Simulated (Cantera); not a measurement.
Cantera run:

```python
import numpy as np
import cantera as ct

gas_names = """
    AL N2O NH3 H2O
""".split()
cond_names = """
    ALN(s)
""".split()


def load(file, names, dense=False):
    # The tables refer to 1 bar. Condensed volumes are neglected.
    table = {s.name: s for s in ct.Species.list_from_file(file)}
    out = []
    for n in names:
        d = dict(table[n].input_data)
        d["thermo"] = dict(d["thermo"], **{"reference-pressure": 1e5})
        if dense:
            d["equation-of-state"] = {"model": "constant-volume", "density": "1e6 g/cm^3"}
        out.append(ct.Species.from_dict(d))
    return out


species = {s.name: s for s in load("nasa_gas.yaml", gas_names) + load("nasa_condensed.yaml", cond_names)}
# Each term lists the table entries of one substance; the one whose range holds T is used.
reactions = {
    '8 Al(g) + 3 N2O(g) + 2 NH3(g) = 8 AlN + 3 H2O(g)':
        [(-8, ['AL']), (-3, ['N2O']), (-2, ['NH3']), (8, ['ALN(s)']), (3, ['H2O'])],
}


def pick(names, T):
    return next(species[n] for n in names if species[n].thermo.min_temp <= T <= species[n].thermo.max_temp)


results = []
for label, terms in reactions.items():
    print(label)
    print("     T/K   dH/kJ  dS/(J/K)   dG/kJ   log10 K")
    for T in [1600, 1700, 1800, 1900, 2000]:
        used = [(nu, pick(names, T)) for nu, names in terms]
        dH = sum(nu * s.thermo.h(T) for nu, s in used) / 1e6
        dS = sum(nu * s.thermo.s(T) for nu, s in used) / 1e3
        dG = dH - T * dS / 1e3
        logK = -dG * 1e6 / (ct.gas_constant * T * np.log(10))
        results.append((label, T, dH, dS, dG, logK, [s.name for _, s in used]))
        print(f"{T:8g} {dH:8.1f} {dS:8.1f} {dG:8.1f} {logK:8.2f}")
```

Output:

```
8 Al(g) + 3 N2O(g) + 2 NH3(g) = 8 AlN + 3 H2O(g)
     T/K   dH/kJ  dS/(J/K)   dG/kJ   log10 K
    1600  -5984.0  -1552.3  -3500.2   114.27
    1700  -5976.9  -1548.0  -3345.2   102.78
    1800  -5969.8  -1544.0  -3190.6    92.59
    1900  -5962.7  -1540.1  -3036.4    83.48
    2000  -5955.6  -1536.5  -2882.6    75.28
```

Standard-state values (1 bar) from the NASA 1993 polynomials, evaluated with Cantera. Condensed species are held in their standard states even where they would react or evaporate.
